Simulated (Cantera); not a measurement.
Standard-state values (1 bar) from the NASA 1993 polynomials, evaluated with Cantera. Values are per mole of reaction as written; species without (g) are pure solids or liquids, kept so even where they would boil at 1 bar.

Q: Between 300 and 1198 K, where is each reaction favourable under standard conditions?
- 3 B + 2 N2O(g) = 3 BN + NO2(g)
- N2O(g) + B2O2(g) = 2 BN + O3(g)
- 2 BN + B2O2(g) = 4 B + 2 NO(g)

A: 
- 3 B + 2 N2O(g) = 3 BN + NO2(g): ΔG° is -830 kJ at 300 K and -667 kJ at 1198 K; it stays negative (K > 1). ΔH° is -886 kJ and ΔS° -183 J/K at 1198 K.
- N2O(g) + B2O2(g) = 2 BN + O3(g): ΔG° is 73 kJ at 300 K and 250 kJ at 1198 K; it stays positive (K < 1). ΔH° is 18 kJ and ΔS° -193 J/K at 1198 K.
- 2 BN + B2O2(g) = 4 B + 2 NO(g): ΔG° is 1089 kJ at 300 K and 929 kJ at 1198 K; it stays positive (K < 1). ΔH° is 1144 kJ and ΔS° 180 J/K at 1198 K.
